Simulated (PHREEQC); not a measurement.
PHREEQC input (ion-association model, phreeqc.dat):

```
SOLUTION 1
  temp 25
  units mol/kgw
  pH 7 charge
  S(6) 0.0802
  Mn(2) 0.0042
  Na 0.152
END
```

Output (species under 1e-12 mol/kgw left out):

```
Initial solution 1.

-----------------------------Solution composition------------------------------

	Elements           Molality       Moles

	Mn(2)             4.200e-03   4.200e-03
	Na                1.520e-01   1.520e-01
	S(6)              8.020e-02   8.020e-02

----------------------------Description of solution----------------------------

                                       pH  =   6.996      Charge balance
                                       pe  =   4.000
    Specific Conductance (µS/cm,  25°C)  = 12255
                        Density (g/cm³)  =   1.00727
                               Volume (L)  =   1.00413
                        Activity of water  =   0.996
                 Ionic strength (mol/kgw)  =   2.102e-01
                       Mass of water (kg)  =   1.000e+00
                 Total alkalinity (eq/kg)  =   5.032e-17
                       Temperature (°C)  =  25.00
                  Electrical balance (eq)  =   2.776e-17
 Percent error, 100*(Cat-|An|)/(Cat+|An|)  =   0.00
                               Iterations  =   6
                                  Total H  = 1.110124e+02
                                  Total O  = 5.582702e+01

----------------------------Distribution of species----------------------------

                                               Log       Log       Log    mole V
   Species          Molality    Activity  Molality  Activity     Gamma  cm³/mol

   OH-             1.421e-07   9.984e-08    -6.848    -7.001    -0.153     -3.48
   H+              1.269e-07   1.010e-07    -6.896    -6.996    -0.099      0.00
   H2O             5.551e+01   9.962e-01     1.744    -0.002     0.000     18.07
Mn(2)         4.200e-03
   MnSO4           2.121e-03   2.226e-03    -2.673    -2.652     0.021     22.54
   Mn+2            2.079e-03   6.705e-04    -2.682    -3.174    -0.491    -17.50
   MnOH+           2.311e-07   1.700e-07    -6.636    -6.770    -0.133     (0)
Na            1.520e-01
   Na+             1.390e-01   1.036e-01    -0.857    -0.985    -0.128     -0.92
   NaSO4-          1.304e-02   9.693e-03    -1.885    -2.014    -0.129     17.66
S(6)          8.020e-02
   SO4-2           6.503e-02   1.867e-02    -1.187    -1.729    -0.542     16.12
   NaSO4-          1.304e-02   9.693e-03    -1.885    -2.014    -0.129     17.66
   MnSO4           2.121e-03   2.226e-03    -2.673    -2.652     0.021     22.54
   HSO4-           2.463e-07   1.833e-07    -6.609    -6.737    -0.128     40.66

------------------------------Saturation indices-------------------------------

  Phase               SI** log IAP   log K(298 K,   1 atm)

  H2(g)           -22.04    -25.14   -3.10  H2
  H2O(g)           -1.50     -0.00    1.50  H2O
  Hausmannite      -6.59     54.44   61.03  Mn3O4
  Manganite        -3.53     21.81   25.34  MnOOH
  O2(g)           -39.21    -42.10   -2.89  O2
  Pyrochroite      -4.39     10.81   15.20  Mn(OH)2
  Pyrolusite       -8.58     32.80   41.38  MnO2:H2O

**For a gas, SI = log10(fugacity). Fugacity = pressure * phi / 1 atm.
  For ideal gases, phi = 1.
```

This is a speciation only: nothing precipitates in the calculation. Complexes and solids missing from the database can't appear. Rows of some solids may be left out of the saturation table. The pe isn't typed and stays at its default of 4, so the indices of metals, sulfur and redox gases mean little.
